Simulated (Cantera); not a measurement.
A perfectly stirred reactor is fed with C₂H₆ : O₂ : N₂ = 0.0061 : 0.0096 : 1 (molar parts), at 4880 Torr; it is held at 1075 K, and followed from long to short residence time.

Detailed kinetics in Cantera: GRI-Mech 3.0 (53 species, 325 reactions).

One state of this run: x C₂H₆ = 0.00241; x O₂ = 0.00637; x N₂O = 3.51e-9; x H = 3.69e-7; x NO = 2.52e-12; x CO₂ = 0.000127; x H₂O = 0.00390. x: mole fraction; the columns are a selection and need not sum to one.

Question: Which value of τ (s) does it belong to?
A) 0.0085
B) 1.2
C) 0.0037
D) 0.0017

Answer: A, 0.0085
